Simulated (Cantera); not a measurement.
Feed: 1 mol SiC, a varied amount of H2O, 24 mol N2, equilibrated at 0.00790 bar.

Cantera equilibrium calculation (NASA polynomials, part measured and part estimated; ideal gas, pure solids and liquids). Candidate condensed phases: C, C6H6, C7H8, C8H18, H2O, Si, SiC, SiO2, Si2N2O, Si3N4; 151 gas species. Mutual solubility and eutectic melting of coexisting phases are not modelled. Kinetics and transport are ignored.

Stable condensed phases, one row left out:

```
T in °C \ n(H2O) in mol
         0.016 0.044 0.072   0.1  0.13  0.16  0.18  0.21  0.24  0.27   0.3  0.33  0.35
   1852      A     B     B     B     B     B     B     B     B     B     B     B     B
   1802      B     B     B     B     B     B     B     B     B     B     B     B     B
   1752      B     B     B     B     B     B     B     B     B     B     B     B     B
   1702      B     B     B     B     B     B     B     B     B     B     B     B     B
   1652      B     B     B     B     B     B     B     B     B     B     B     B     B
   1602      B     B     B     B     B     B     B     B     B     B     B     B     B
   1552      B     B     B     B     B     B     B     B     B     B     B     B     B
   1502      B     B     B     B     B     B     B     B     B     B     B     B     B
   1402      B     B     B     B     B     C     C     C     C     C     C     C     C
   1352      D     D     C     C     C     C     C     C     C     C     C     C     C
   1302      D     C     C     C     C     C     C     C     C     C     C     C     C
   1252      E     C     C     C     C     C     C     C     C     C     C     C     C
```

A: C + SiC; B: SiC; C: SiC + Si2N2O; D: SiC + Si3N4; E: SiC + Si2N2O + Si3N4.

Problem. Give the row for 1452 °C.

Solution. 0.016: SiC; 0.044: SiC; 0.072: SiC; 0.1: SiC; 0.13: SiC; 0.16: SiC; 0.18: SiC; 0.21: SiC; 0.24: SiC; 0.27: SiC; 0.3: SiC; 0.33: SiC; 0.35: SiC.
